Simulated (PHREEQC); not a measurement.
Part of a PHREEQC output (ion-association model, wateq4f.dat) (species under 1e-09 mol/kgw left out):

```
Initial solution 1.

-----------------------------Solution composition------------------------------

	Elements           Molality       Moles

	Mn(2)             4.400e-03   4.400e-03
	S(6)              1.540e-02   1.540e-02
	Zn                1.100e-02   1.100e-02

----------------------------Description of solution----------------------------

                                       pH  =   5.780      Charge balance
                                       pe  =   4.000
                        Activity of water  =   1.000
                 Ionic strength (mol/kgw)  =   3.973e-02
                       Mass of water (kg)  =   1.000e+00
                 Total alkalinity (eq/kg)  =  -3.111e-18
                       Temperature (°C)  =  25.00
                  Electrical balance (eq)  =  -1.216e-16
 Percent error, 100*(Cat-|An|)/(Cat+|An|)  =  -0.00
                               Iterations  =   6
                                  Total H  = 1.110124e+02
                                  Total O  = 5.556782e+01

----------------------------Distribution of species----------------------------

                                               Log       Log       Log    mole V
   Species          Molality    Activity  Molality  Activity     Gamma  cm³/mol

   H+              1.922e-06   1.658e-06    -5.716    -5.780    -0.064      0.00
   OH-             7.300e-09   6.034e-09    -8.137    -8.219    -0.083     (0)
   H2O             5.551e+01   9.996e-01     1.744    -0.000     0.000     18.07
Mn(2)         4.400e-03
   Mn+2            3.085e-03   1.575e-03    -2.511    -2.803    -0.292     (0)
   MnSO4           1.315e-03   1.327e-03    -2.881    -2.877     0.004     (0)
   MnOH+           2.911e-08   2.441e-08    -7.536    -7.612    -0.077     (0)
S(6)          1.540e-02
   SO4-2           9.623e-03   4.736e-03    -2.017    -2.325    -0.308     (0)
   ZnSO4           3.844e-03   3.880e-03    -2.415    -2.411     0.004     (0)
   MnSO4           1.315e-03   1.327e-03    -2.881    -2.877     0.004     (0)
   Zn(SO4)2-2      3.083e-04   1.494e-04    -3.511    -3.826    -0.315     (0)
   HSO4-           9.149e-07   7.636e-07    -6.039    -6.117    -0.079     (0)
Zn            1.100e-02
   Zn+2            6.844e-03   3.495e-03    -2.165    -2.457    -0.292     (0)
   ZnSO4           3.844e-03   3.880e-03    -2.415    -2.411     0.004     (0)
   Zn(SO4)2-2      3.083e-04   1.494e-04    -3.511    -3.826    -0.315     (0)
   ZnOH+           2.768e-06   2.310e-06    -5.558    -5.636    -0.079     (0)
   Zn(OH)2         1.584e-08   1.598e-08    -7.800    -7.796     0.004     (0)

------------------------------Saturation indices-------------------------------

  Phase               SI** log IAP   log K(298 K,   1 atm)

  Bianchite        -3.02     -4.78   -1.76  ZnSO4:6H2O
  Birnessite      -15.28     28.32   43.60  MnO2
  Goslarite        -2.82     -4.78   -1.96  ZnSO4:7H2O
  H2(g)           -19.56    -22.71   -3.15  H2
  H2O(g)           -1.51     -0.00    1.51  H2O
  Hausmannite     -15.20     45.83   61.03  Mn3O4
  Manganite        -6.80     18.54   25.34  MnOOH
  MnSO4            -7.80     -5.13    2.67  MnSO4
  Nsutite         -14.25     28.32   42.56  MnO2
  O2(g)           -44.07    -46.96   -2.89  O2
  Pyrochroite      -6.44      8.76   15.20  Mn(OH)2
  Pyrolusite      -13.06     28.32   41.38  MnO2
  Zincite(c)       -2.04      9.10   11.14  ZnO
  Zincosite        -7.79     -4.78    3.01  ZnSO4
  Zn(OH)2-a        -3.35      9.10   12.45  Zn(OH)2
  Zn(OH)2-b        -2.65      9.10   11.75  Zn(OH)2
  Zn(OH)2-c        -3.10      9.10   12.20  Zn(OH)2
  Zn(OH)2-e        -2.40      9.10   11.50  Zn(OH)2
  Zn(OH)2-g        -2.61      9.10   11.71  Zn(OH)2
  Zn2(OH)2SO4      -3.18      4.32    7.50  Zn2(OH)2SO4
  Zn3O(SO4)2      -19.48     -0.46   19.02  ZnO:2ZnSO4
  Zn4(OH)6SO4      -5.87     22.53   28.40  Zn4(OH)6SO4
  ZnMetal         -36.21    -10.46   25.76  Zn
  ZnO(a)           -2.21      9.10   11.31  ZnO
  ZnSO4:H2O        -4.21     -4.78   -0.57  ZnSO4:H2O

**For a gas, SI = log10(fugacity). Fugacity = pressure * phi / 1 atm.
  For ideal gases, phi = 1.
```

What share of the Mn does its main species hold, and what mean charge does dissolved Mn carry?

Mn+2 holds 70 % of the Mn; over all its species the charge per Mn is 1.40.

This is a speciation only: nothing precipitates in the calculation. Species that the database lacks are ignored. Rows of some solids may be left out of the saturation table. The pe isn't typed and stays at its default of 4, so the indices of metals, sulfur and redox gases mean little.
